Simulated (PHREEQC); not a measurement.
Predominance of Ca at 25 °C: total Ca 8e-05 mol/kgw, S(6) 0.025, in an inert sodium salt; pH is set by adding NaOH or an inert acid, and the ionic strength runs from 0.10 to 0.52 mol/kgw over the map. No CO2 enters from the air. The second axis is log10 of total P in mol/kgw; Ca is present as Ca, under 0.21 atm of O2. Solids allowed: Gypsum, Portlandite, Hydroxyapatite. Others were left out.  Each point names the form that holds most of the Ca.

Computed with PHREEQC (ion-association model, wateq4f.dat).

```
log total P | pH from 2 to 12 in steps of 0.83
  -1.2 | 1111113222222
 -1.62 | 1111111222222
 -2.03 | 1111111222222
 -2.45 | 1111111222222
 -2.87 | 1111111122222
 -3.28 | 1111111122222
  -3.7 | 1111111122222
 -4.12 | 1111111112222
 -4.53 | 1111111112222
 -4.95 | 1111111111111
 -5.37 | 1111111111111
 -5.78 | 1111111111111
  -6.2 | 1111111111111
```

Key: 1 = Ca+2, 2 = Hydroxyapatite (solid), 3 = CaHPO4 (aq).

Phases and species missing from the database can't appear, and slow reactions may keep a real system off this map. H3PO4, which wateq4f.dat lacks, is added to it with the constant of phreeqc.dat.
